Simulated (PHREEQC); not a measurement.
PHREEQC input (ion-association model, phreeqc.dat):

```
SOLUTION 1
  temp 70
  units mol/kgw
  pH 7 charge
  C(4) 0.097
  Na 0.09777
  F 0.00077
  Cl 0.011
  K 0.011
END
```

Output (species under 1e-08 mol/kgw left out):

```
Initial solution 1.

-----------------------------Solution composition------------------------------

	Elements           Molality       Moles

	C(4)              9.700e-02   9.700e-02
	Cl                1.100e-02   1.100e-02
	F                 7.700e-04   7.700e-04
	K                 1.100e-02   1.100e-02
	Na                9.777e-02   9.777e-02

----------------------------Description of solution----------------------------

                                       pH  =   7.620      Charge balance
                                       pe  =   4.000
    Specific Conductance (µS/cm,  70°C)  = 18721
                        Density (g/cm³)  =   0.98383
                               Volume (L)  =   1.02553
                        Activity of water  =   0.996
                 Ionic strength (mol/kgw)  =   1.046e-01
                       Mass of water (kg)  =   1.000e+00
                 Total alkalinity (eq/kg)  =   9.700e-02
                       Total CO2 (mol/kg)  =   9.700e-02
                       Temperature (°C)  =  70.00
                  Electrical balance (eq)  =   2.697e-16
 Percent error, 100*(Cat-|An|)/(Cat+|An|)  =   0.00
                               Iterations  =   6
                                  Total H  = 1.111029e+02
                                  Total O  = 5.579397e+01

----------------------------Distribution of species----------------------------

                                               Log       Log       Log    mole V
   Species          Molality    Activity  Molality  Activity     Gamma  cm³/mol

   OH-             9.070e-06   6.712e-06    -5.042    -5.173    -0.131     -3.70
   H+              2.959e-08   2.398e-08    -7.529    -7.620    -0.091      0.00
   H2O             5.551e+01   9.964e-01     1.744    -0.002     0.000     18.43
C(4)          9.700e-02
   HCO3-           8.838e-02   6.802e-02    -1.054    -1.167    -0.114     26.30
   CO2             3.252e-03   3.331e-03    -2.488    -2.477     0.010     36.77
   NaCO3-          2.642e-03   2.009e-03    -2.578    -2.697    -0.119      0.57
   NaHCO3          2.128e-03   2.180e-03    -2.672    -2.662     0.010      1.80
   CO3-2           6.018e-04   2.112e-04    -3.221    -3.675    -0.455     -5.94
   (CO2)2          6.283e-07   6.436e-07    -6.202    -6.191     0.010     73.54
Cl            1.100e-02
   Cl-             1.100e-02   8.199e-03    -1.959    -2.086    -0.128     18.17
F             7.700e-04
   F-              7.478e-04   5.535e-04    -3.126    -3.257    -0.131     -1.76
   NaF             2.211e-05   2.265e-05    -4.655    -4.645     0.010      8.31
   HF              4.665e-08   4.779e-08    -7.331    -7.321     0.010     13.74
K             1.100e-02
   K+              1.100e-02   8.170e-03    -1.959    -2.088    -0.129     10.16
Na            9.777e-02
   Na+             9.298e-02   7.111e-02    -1.032    -1.148    -0.116      0.29
   NaCO3-          2.642e-03   2.009e-03    -2.578    -2.697    -0.119      0.57
   NaHCO3          2.128e-03   2.180e-03    -2.672    -2.662     0.010      1.80
   NaF             2.211e-05   2.265e-05    -4.655    -4.645     0.010      8.31

------------------------------Saturation indices-------------------------------

  Phase               SI** log IAP   log K(343 K,   1 atm)

  CO2(g)           -0.63     -2.48   -1.85  CO2
  H2(g)           -23.42    -26.56   -3.14  H2
  H2O(g)           -0.52     -0.00    0.51  H2O
  Halite           -4.84     -3.23    1.60  NaCl
  O2(g)           -23.56    -26.65   -3.09  O2
  Sylvite          -5.27     -4.17    1.10  KCl

**For a gas, SI = log10(fugacity). Fugacity = pressure * phi / 1 atm.
  For ideal gases, phi = 1.
```

No solid was allowed to form. At this temperature some constants are extrapolated from 25 °C, and those without enthalpy data are left unchanged. Rows of some solids may be left out of the saturation table. The pe isn't typed and stays at its default of 4, so the indices of metals, sulfur and redox gases mean little. Solids whose constants lack an enthalpy keep their 25 °C log K in the table.
